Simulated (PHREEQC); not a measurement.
2.1 g of hydrous ferric oxide (600 m²/g; 0.2 weak and 0.005 strong sites per Fe, Dzombak-Morel constants, diffuse double layer) in 1 kg of water with 0.001 mol/kgw of an inert sodium salt and 0.0036 mol/kgw Na2SO4 and 1.5e-05 mol/kgw NaH2PO4, at 25 °C; the pH is set by adding NaOH or the inert anion's acid. Oxygen is held at 0.21 atm. CO2 from the air is kept out. Precipitation was switched off in this run.

Base run: PHREEQC, ion-association model, wateq4f.dat. Each further column changes one thing. The table gives S sorbed (%).

```tsv
pH	base	no electrostatic term (-no_edl)	background salt from 0.001 to 0.0001 mol/kgw	oxide from 2.1 to 10 g/kgw	0.0011 mol/kgw PbCl2 added
4	61.8	0.9	62.0	100.0	61.2
4.5	60.2	0.9	60.5	100.0	59.5
5	56.5	0.9	56.7	[?]	[?]
6	39.6	0.9	39.8	[?]	41.3
6.5	28.1	1.0	28.3	87.6	31.9
7	16.8	1.2	16.9	62.3	22.6
7.5	7.4	1.4	7.5	30.9	[?]
8.5	0.3	1.3	0.3	1.3	1.3
9	0.0	0.8	0.0	0.2	0.2
9.5	0.0	0.4	0.0	0.0	0.0
10	0.0	0.1	0.0	0.0	0.0
11	0.0	0.0	0.0	0.0	0.0
11.5	0.0	0.0	0.0	0.0	0.0
12	0.0	0.0	0.0	0.0	0.0
```

Task: Complete the blanks.

Result: 
- 5, oxide from 2.1 to 10 g/kgw: 99.9
- 5, 0.0011 mol/kgw PbCl2 added: 55.9
- 6, oxide from 2.1 to 10 g/kgw: 97.6
- 7.5, 0.0011 mol/kgw PbCl2 added: 13.9

H3PO4, which wateq4f.dat lacks, is added to it with the constant of phreeqc.dat. In at least one series the solution becomes supersaturated in solids that the run did not let form, among them Pb(OH)2, Anglesite, Clpyromorphite. The database has no phosphate complexes of Pb.
